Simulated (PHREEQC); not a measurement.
Copper plating or etch bath: speciation

Consider water at 66 °C with 0.00014 mol Cu(NO3)2, 0.00059 mol HBF4 and 0.00094 mol NaCl per kg of water. Closed to the air; pH follows from the charge balance.

All values are PHREEQC results (ion-association model, wateq4f.dat), not measurements.

Task: Give the saturation index SI = log(IAP/K) of CuF2:2H2O (CuF2:2H2O), Tenorite (CuO), Cu(OH)2 (Cu(OH)2), before anything precipitates. Which could form?

Result: CuF2:2H2O -5.43; Tenorite -3.92; Cu(OH)2 -4.94. All of them are undersaturated. (pH 3.15.)

Constants without temperature data keep their 25 °C values here. Real BF4- forms and hydrolyses slowly; the run takes it at equilibrium.
